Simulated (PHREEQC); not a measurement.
PHREEQC input (ion-association model, wateq4f.dat):

```
SOLUTION_SPECIES
  PO4-3 + 3H+ = H3PO4  # constants of phreeqc.dat
    -log_k 21.721
    -delta_h -10.1 kJ
SOLUTION 1
  temp 20
  units mol/kgw
  pH 7 charge
  F 0.53687
  N(-3) 0.17827
  Si 0.089
  P 0.26
END
```

Output (species under 1e-08 mol/kgw left out):

```
Initial solution 1.

-----------------------------Solution composition------------------------------

	Elements           Molality       Moles

	F                 5.369e-01   5.369e-01
	N(-3)             1.783e-01   1.783e-01
	P                 2.600e-01   2.600e-01
	Si                8.900e-02   8.900e-02

----------------------------Description of solution----------------------------

                                       pH  =   1.386      Charge balance
                                       pe  =   4.000
                        Activity of water  =   0.990
                 Ionic strength (mol/kgw)  =   3.192e-01
                       Mass of water (kg)  =   1.000e+00
                 Total alkalinity (eq/kg)  =  -6.186e-01
                       Temperature (°C)  =  20.00
                  Electrical balance (eq)  =  -2.193e-14
 Percent error, 100*(Cat-|An|)/(Cat+|An|)  =  -0.00
                               Iterations  =  13
                                  Total H  = 1.125138e+02
                                  Total O  = 5.654905e+01

----------------------------Distribution of species----------------------------

                                               Log       Log       Log    mole V
   Species          Molality    Activity  Molality  Activity     Gamma  cm³/mol

   H+              5.259e-02   4.109e-02    -1.279    -1.386    -0.107      0.00
   H2O             5.551e+01   9.900e-01     1.744    -0.004     0.000     18.05
F             5.369e-01
   SiF6-2          8.829e-02   2.251e-02    -1.054    -1.648    -0.594     (0)
   HF              6.630e-03   7.136e-03    -2.178    -2.147     0.032     (0)
   F-              1.887e-04   1.266e-04    -3.724    -3.898    -0.173     (0)
   H2F2            1.473e-04   1.586e-04    -3.832    -3.800     0.032     (0)
   HF2-            4.954e-06   3.324e-06    -5.305    -5.478    -0.173     (0)
N(-3)         1.783e-01
   NH4+            1.783e-01   1.309e-01    -0.749    -0.883    -0.134     (0)
P             2.600e-01
   H3PO4           2.059e-01   2.216e-01    -0.686    -0.654     0.032     (0)
   H2PO4-          5.408e-02   3.892e-02    -1.267    -1.410    -0.143     (0)
   HPO4-2          2.242e-07   5.716e-08    -6.649    -7.243    -0.594     (0)
Si            8.900e-02
   SiF6-2          8.829e-02   2.251e-02    -1.054    -1.648    -0.594     (0)
   H4SiO4          7.089e-04   7.630e-04    -3.149    -3.117     0.032     (0)

------------------------------Saturation indices-------------------------------

  Phase               SI** log IAP   log K(293 K,   1 atm)

  Chalcedony        0.50     -3.11   -3.61  SiO2
  Cristobalite      0.55     -3.11   -3.66  SiO2
  H2(g)           -10.77    -13.90   -3.13  H2
  H2O(g)           -1.65     -0.00    1.64  H2O
  NH3(g)          -10.77     -8.90    1.87  NH3
  O2(g)           -63.37    -66.23   -2.85  O2
  Quartz            0.95     -3.11   -4.06  SiO2
  Silicagel        -0.04     -3.11   -3.07  SiO2
  SiO2(a)          -0.36     -3.11   -2.75  SiO2

**For a gas, SI = log10(fugacity). Fugacity = pressure * phi / 1 atm.
  For ideal gases, phi = 1.
```

Precipitation was switched off in this run. Examples of supersaturated solids here: Quartz (slow to form), Chalcedony (slow to form). Others may be too. H3PO4, which wateq4f.dat lacks, is added to it with the constant of phreeqc.dat. SiF6-2 is the database's only silicon fluoride. Rows of some solids may be left out of the saturation table. The pe isn't typed and stays at its default of 4, so the indices of metals, sulfur and redox gases mean little.
